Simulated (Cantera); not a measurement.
Input: 1 mol FeS, a varied amount of SO₃, 1.1 mol O₂, equilibrated at 0.100 bar.

Method: chemical equilibrium by Gibbs-energy minimisation in Cantera with the NASA 1993 tables (ideal gas, pure condensed phases). Candidate condensed phases: Fe, FeO, FeS, FeSO₄, FeS₂, Fe₂O₃, Fe₂(SO₄)₃, Fe₃O₄, S; 12 gas species. Mutual solubility and eutectic melting of coexisting phases are not modelled. FeS: taken at fixed stoichiometry. Rates play no part.

Task: What condenses at these points (T in K, n(SO₃) in mol): (725, 1.5); (800, 0.82); (1250, 1.3); (1025, 0.82); (725, 1.3); (1325, 2.2); (950, 0.82); (650, 1.7)?

Result: 
```json
[
 {"T (K)": "725", "n(SO₃) in mol": "1.5", "condensed phases": "FeSO₄ + Fe₂O₃", "Fe condensed (%)": "100.0"},
 {"T (K)": "800", "n(SO₃) in mol": "0.82", "condensed phases": "FeS₂ + Fe₃O₄", "Fe condensed (%)": "100.0"},
 {"T (K)": "1250", "n(SO₃) in mol": "1.3", "condensed phases": "Fe₂O₃ + Fe₃O₄", "Fe condensed (%)": "100.0"},
 {"T (K)": "1025", "n(SO₃) in mol": "0.82", "condensed phases": "FeS + Fe₃O₄", "Fe condensed (%)": "100.0"},
 {"T (K)": "725", "n(SO₃) in mol": "1.3", "condensed phases": "Fe₂O₃", "Fe condensed (%)": "100.0"},
 {"T (K)": "1325", "n(SO₃) in mol": "2.2", "condensed phases": "Fe₂O₃", "Fe condensed (%)": "100.0"},
 {"T (K)": "950", "n(SO₃) in mol": "0.82", "condensed phases": "FeS + Fe₃O₄", "Fe condensed (%)": "100.0"},
 {"T (K)": "650", "n(SO₃) in mol": "1.7", "condensed phases": "FeSO₄ + Fe₂O₃", "Fe condensed (%)": "100.0"}
]
```
